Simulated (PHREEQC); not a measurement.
Synthetic water in mg/kgw, 25 °C, pH 7.56, pe 8.4:

| constituent | mg/kgw |
|---|---|
| Na | 20.9 |
| K | 0.0399 |
| Ca | 11.5 |
| Mg | 8.04 |
| Cl | 43.4 |
| S(6) as SO4 | 9.35 |
| Alkalinity as HCO3 | 33.4 |
| Zn | 0.249 |
| N(5) as NO3 | 0.37 |
| Ba | 2.75 |

Na is adjusted to close the charge balance.
Valence states are taken as typed.

The numbers come from PHREEQC with the ion-association model, phreeqc.dat.

This is a speciation only: nothing precipitates in the calculation.

Problem. Order these Zn species by the share of Zn that they hold, largest first: ZnHCO3+, ZnCO3, Zn+2, ZnOH+, ZnSO4.

Solution. Zn+2 (79 %), ZnCO3 (11 %), ZnHCO3+ (4.3 %), ZnOH+ (2.7 %), ZnSO4 (1.1 %)

The pH is 7.56 and the ionic strength 0.00267 mol/kgw. The solution is supersaturated, for example in Barite, so a real one may precipitate; this is no full list. The database's zinc carbonate complexes are estimates, stronger than later reviews accept.
